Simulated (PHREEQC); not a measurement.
2.2 g of hydrous ferric oxide (600 m²/g; 0.2 weak and 0.005 strong sites per Fe, Dzombak-Morel constants, diffuse double layer) in 1 kg of water with 0.3 mol/kgw of an inert sodium salt and 0.0073 mol/kgw BaCl2, 0.00057 mol/kgw ZnSO4 and 3.1e-05 mol/kgw CdCl2, at 25 °C; the pH is set by adding NaOH or the inert anion's acid. Oxygen alone is held at its pressure in air (log pO2 = -0.68). The system is closed to CO2. Nothing may precipitate in this run.

The series has 17 steps of pH, from 4 to 10.

Model: ion-association model, wateq4f.dat, run in PHREEQC.

Near which pH is half of the S sorbed, and on which side is more sorbed?

Near pH 6.1, with more sorbed at lower pH.

Near which pH is half of the Zn sorbed, and on which side is more sorbed?

Near pH 6.1, with more sorbed at higher pH.

Near which pH is half of the Cd sorbed, and on which side is more sorbed?

Near pH 6.8, with more sorbed at higher pH.

Along this series the solution becomes supersaturated in solids that the run did not let form, among them Barite, Zincite(c).
